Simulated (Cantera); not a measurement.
Predominance diagram of Ca at 1100 K against the partial pressures of O2 and Cl2 (log10, bar). Cantera with NASA thermochemical tables; ideal gases at 1 bar, condensed phases pure. Candidates: Ca(s), CaCl2(l), CaO(s). Only these pure phases compete in this equilibrium. Not in the tables: oxide halides.

```
log p(Cl2) \ log p(O2)
        columns: -37, -34.2, -31.3, -28.5, -25.6, -22.8, -19.9, -17.1, -14.2, -11.4, -8.5, -5.7, -2.8, 0
      0  A A A A A A A A A A A A A A
   -2.2  A A A A A A A A A A A A A A
   -4.5  A A A A A A A A A A A A A A
   -6.8  A A A A A A A A A A A A B B
     -9  A A A A A A A A A A A B B B
  -11.2  A A A A A A A A A B B B B B
  -13.5  A A A A A A A A B B B B B B
  -15.8  A A A A A A B B B B B B B B
    -18  A A A A B B B B B B B B B B
```

A: CaCl2(l); B: CaO(s).
